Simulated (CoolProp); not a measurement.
A single-stage vapour-compression cycle with the fluid: evaporating at 313.15 K (dew point), condensing at 362.15 K (bubble point), superheat 2 K, subcooling 5 K, compressor efficiency 0.65, no pressure losses. The same conditions are run with several fluids, on thermodynamics alone (safety and materials aside).

Values from CoolProp's reference Helmholtz-energy equation of state of each fluid (carbonyl sulfide: Lemmon 2006; ammonia: Gao 2020; n-heptane: Span 2003; R245fa: Akasaka 2015; diethyl ether: Thol 2014; 1,2-dichloroethane: Thol 2015).

Problem. Rank carbonyl sulfide, ammonia, n-heptane, R245fa, diethyl ether, 1,2-dichloroethane by cooling COP, highest first.

Solution. 1,2-dichloroethane (3.77), n-heptane (3.46), diethyl ether (3.39), ammonia (3.29), R245fa (3.25), carbonyl sulfide (2.88)

```
fluid               pressure ratio  discharge temperature (K)  refrigerating effect (kJ/kg)  volumetric capacity (kJ/m³)
------------------  --------------  -------------------------  ----------------------------  ---------------------------
carbonyl sulfide              2.62                      409.7                           158                         8310
ammonia                       3.22                      440.3                           875                        10400
n-heptane                     6.19                      362.1                           254                          121
R245fa                        3.92                      366.7                           122                         1690
diethyl ether                 4.11                      363.9                           248                          907
1,2-dichloroethane            5.81                      404.1                           290                          228
```

The compression ends wet for: n-heptane.
